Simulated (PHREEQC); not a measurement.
Predominance of Cd at 25 °C: total Cd 8e-05 mol/kgw, in an inert sodium salt; pH is set by adding NaOH or an inert acid, and the ionic strength runs from 0.0015 to 0.53 mol/kgw over the map. No CO2 enters from the air. The second axis is log10 of total C(4) in mol/kgw; Cd is present as Cd, under 0.21 atm of O2. The run lets Cd(OH)2, Otavite precipitate or redissolve, and no other solid.  Each point names the form that holds most of the Cd.

The numbers come from PHREEQC with the ion-association model, wateq4f.dat.

Task: Which form predominates at each of these points? (1) pH 12.25, log total C(4) -4.33; (2) pH 5.5, log total C(4) -3.33; (3) pH 4, log total C(4) -2; (4) pH 12.25, log total C(4) -3; (5) pH 8.5, log total C(4) -1.33; (6) pH 7.75, log total C(4) -2.

Result: (1) Cd(OH)2 (solid); (2) Cd+2; (3) Cd+2; (4) Cd(OH)2 (solid); (5) Otavite (solid); (6) Otavite (solid).

Phases and species missing from the database can't appear, and slow reactions may keep a real system off this map.
